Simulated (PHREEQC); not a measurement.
Part of a PHREEQC output (ion-association model, phreeqc.dat) (species under 1e-09 mol/kgw left out):

```
Initial solution 1.

-----------------------------Solution composition------------------------------

	Elements           Molality       Moles

	P                 3.000e-03   3.000e-03
	S(6)              2.400e-03   2.400e-03
	Si                1.000e-06   1.000e-06

----------------------------Description of solution----------------------------

                                       pH  =   2.268      Charge balance
                                       pe  =   4.000
    Specific Conductance (µS/cm,  25°C)  = 2248
                        Density (g/cm³)  =   0.99740
                               Volume (L)  =   1.00314
                        Activity of water  =   1.000
                 Ionic strength (mol/kgw)  =   7.563e-03
                       Mass of water (kg)  =   1.000e+00
                 Total alkalinity (eq/kg)  =  -7.800e-03
                       Temperature (°C)  =  25.00
                  Electrical balance (eq)  =   2.602e-18
 Percent error, 100*(Cat-|An|)/(Cat+|An|)  =   0.00
                               Iterations  =   9
                                  Total H  = 1.110262e+02
                                  Total O  = 5.552782e+01

----------------------------Distribution of species----------------------------

                                               Log       Log       Log    mole V
   Species          Molality    Activity  Molality  Activity     Gamma  cm³/mol

   H+              5.851e-03   5.394e-03    -2.233    -2.268    -0.035      0.00
   H2O             5.551e+01   9.998e-01     1.744    -0.000     0.000     18.07
P             3.000e-03
   H2PO4-          1.738e-03   1.591e-03    -2.760    -2.798    -0.038     33.27
   H3PO4           1.262e-03   1.264e-03    -2.899    -2.898     0.001     47.41
   HPO4-2          2.618e-08   1.831e-08    -7.582    -7.737    -0.155      6.92
S(6)          2.400e-03
   SO4-2           1.712e-03   1.197e-03    -2.766    -2.922    -0.156     14.72
   HSO4-           6.877e-04   6.277e-04    -3.163    -3.202    -0.040     40.33
Si            1.000e-06
   H4SiO4          1.000e-06   1.002e-06    -6.000    -5.999     0.001     52.08

------------------------------Saturation indices-------------------------------

  Phase               SI** log IAP   log K(298 K,   1 atm)

  Chalcedony       -2.45     -6.00   -3.55  SiO2
  H2(g)           -12.59    -15.69   -3.10  H2
  H2O(g)           -1.50     -0.00    1.50  H2O
  O2(g)           -58.12    -61.01   -2.89  O2
  Quartz           -2.02     -6.00   -3.98  SiO2
  SiO2(a)          -3.29     -6.00   -2.71  SiO2

**For a gas, SI = log10(fugacity). Fugacity = pressure * phi / 1 atm.
  For ideal gases, phi = 1.
```

Question: What share of the S does its main species hold, and what mean charge does dissolved S carry?

Answer: SO4-2 holds 71 % of the S; over all its species the charge per S is -1.71.

No solid was allowed to form. Complexes and solids missing from the database can't appear. Rows of some solids may be left out of the saturation table. The pe isn't typed and stays at its default of 4, so the indices of metals, sulfur and redox gases mean little.
